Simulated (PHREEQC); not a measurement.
Predominance of Al at 25 °C: total Al 2e-07 mol/kgw, in an inert sodium salt; pH is set by adding NaOH or an inert acid, and the ionic strength runs from 0.10 to 0.67 mol/kgw over the map. No CO2 enters from the air. The second axis is log10 of total S(6) in mol/kgw; Al is present as Al, under 0.21 atm of O2. The run lets Gibbsite, Basaluminite precipitate or redissolve, and no other solid.  Each point names the form that holds most of the Al.

Model: ion-association model, wateq4f.dat, run in PHREEQC.

### Question
Which form predominates at each of these points? (1) pH 1, log total S(6) -2.98; (2) pH 11, log total S(6) -1.32; (3) pH 3, log total S(6) -1.73; (4) pH 1, log total S(6) -3.4; (5) pH 9, log total S(6) -2.98; (6) pH 4, log total S(6) -0.9.

### Answer
(1) Al+3; (2) Al(OH)4-; (3) AlSO4+; (4) Al+3; (5) Al(OH)4-; (6) AlSO4+.

Phases and species missing from the database can't appear, and slow reactions may keep a real system off this map.
